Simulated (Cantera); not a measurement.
An isothermal, constant-pressure homogeneous reactor starts with C2H4 : O2 : N2 = 0.018 : 0.0078 : 1 (molar parts), at 1473 K and 1.00 bar.

Computed with Cantera and GRI-Mech 3.0 (53 species, 325 reactions). GRI-Mech 3.0 was tuned for natural gas; its chemistry of ethylene as a main component is partial and can be far from experiment. GRI-Mech 3.0 stops at C3 and has no aromatics, soot or wall deposition, so with more carbon than oxygen in the feed, carbon stays in small species such as C2H2 where larger ones or solid carbon would form.

x: mole fraction; the columns are a selection and need not sum to one.

```
t (s)       x C2H4      x O2    x CH4   x C2H6     x CO2
--------  --------  --------  -------  -------  --------
0.000200    0.0135   0.00596      [?]  3.10e-5   4.62e-5
0.000632   0.00507   0.00205      [?]  7.25e-5  0.000323
0.00200    0.00174  0.000884  0.00128  2.77e-5  0.000417
0.00632   0.000433  0.000383  0.00139  1.06e-5  0.000459
0.0200    0.000125  0.000144  0.00143  3.76e-6  0.000486
0.0632     7.70e-5   4.14e-5  0.00146  1.12e-6  0.000511
0.200      6.97e-5   6.45e-6  0.00146  4.17e-7  0.000541
0.632      6.93e-5   9.19e-8  0.00144  3.16e-7  0.000597
2.00       7.05e-5    <1e-12  0.00138  2.83e-7  0.000709
6.32       7.26e-5    <1e-12      [?]  2.21e-7  0.000792
20.0       7.56e-5    <1e-12      [?]  1.46e-7  0.000666
63.2       7.92e-5    <1e-12      [?]  7.75e-8  0.000372
200        8.24e-5    <1e-12      [?]  3.12e-8   7.30e-5
```

What belongs in the gaps?


- 0.000200, x CH4: 0.000140
- 0.000632, x CH4: 0.000928
- 6.32, x CH4: 0.00124
- 20.0, x CH4: 0.00105
- 63.2, x CH4: 0.000808
- 200, x CH4: 0.000516
